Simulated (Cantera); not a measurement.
Adiabatic ignition

An adiabatic, constant-volume homogeneous reactor starts with C2H4 : O2 : N2 = 1 : 5.08 : 19.1 (molar parts), equivalence ratio 0.59, at 1250 K and 7500 Torr.

Detailed kinetics in Cantera: GRI-Mech 3.0 (53 species, 325 reactions). GRI-Mech 3.0 was tuned for natural gas; its chemistry of ethylene as a main component is partial and can be far from experiment.

```
t (s)     T (K)  P (bar)  x C2H4    x O2   x CH2  x C2H6   x C2H
--------  -----  -------  ------  ------  ------  ------  ------
5.00e-6    1250     10.0  0.0397   0.202  <1e-12  <1e-12  <1e-12
2.06e-5    1250     10.0  0.0397   0.202  <1e-12  <1e-12  <1e-12
8.48e-5    1250    10.00  0.0397   0.202  <1e-12  <1e-12  <1e-12
0.000349   2789     22.5  <1e-12  0.0806  <1e-12  <1e-12  <1e-12
0.00144    2758     22.2  <1e-12  0.0728  <1e-12  <1e-12  <1e-12
0.00592    2757     22.2  <1e-12  0.0726  <1e-12  <1e-12  <1e-12
0.0244     2757     22.2  <1e-12  0.0726  <1e-12  <1e-12  <1e-12
0.100      2757     22.2  <1e-12  0.0726  <1e-12  <1e-12  <1e-12
0.413      2757     22.2  <1e-12  0.0726  <1e-12  <1e-12  <1e-12
1.70       2757     22.2  <1e-12  0.0726  <1e-12  <1e-12  <1e-12
7.00       2757     22.2  <1e-12  0.0726  <1e-12  <1e-12  <1e-12
```
x: mole fraction; the columns are a selection and need not sum to one.

The time of steepest temperature rise is 0.297 ms and the temperature at 7.00 s is 2757 K. The equilibrium temperature is 2757 K and the x(C2H4) at 7.00 s is <1e-12 (gas-phase equilibrium <1e-12). The x(O2) at 7.00 s comes out as 0.0726 (gas-phase equilibrium 0.0726) and the x(CH2) at 7.00 s is <1e-12 (gas-phase equilibrium <1e-12).
